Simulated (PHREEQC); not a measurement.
0.17 mol of Quartz (SiO2) reacts with 1 kg of water at 60 °C by the database's rate law, with 18 m² per mol, salt factor 1. Oxygen is held at 0.21 atm. No CO2 enters from the air. Nothing may precipitate in this run.

Base run: PHREEQC, ion-association model, phreeqc.dat. Each further column changes one thing. The table gives pH.

```
time (s)  base  surface area ten times larger  temperature from 60 to 75 °C
--------  ----  -----------------------------  ----------------------------
1880000   6.50                           6.47                          6.33
5620000   6.49                           6.42                          6.31
9380000   6.49                           6.39                          6.30
1.31e7    6.48                           6.37                          6.28
1.88e7    6.47                           6.36                          6.26
2.25e7    6.46                           6.35                          6.25
2.62e7    6.46                           6.34                          6.25
3.00e7    6.45                           6.34                          6.24
```

Away from 25 °C the constants follow the database's enthalpies or fits; those with neither stay at their 25 °C values.
